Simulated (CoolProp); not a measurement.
Isopentane at 219.41 K and 8 MPa is throttled through a valve to 0.667 MPa with no heat exchange. Each further row changes one setting.

Model: reference Helmholtz-energy equation of state, Lemmon 2006, in CoolProp. It is a short technical equation, of lower accuracy than the large ones.

| case | temperature change (K) | final density (kg/m³) |
|---|---|---|
| as stated | +4.0 | 687 |
| outlet pressure 0.2 MPa | +4.2 | 686 |
| outlet pressure 0.867 MPa | +3.8 | 687 |
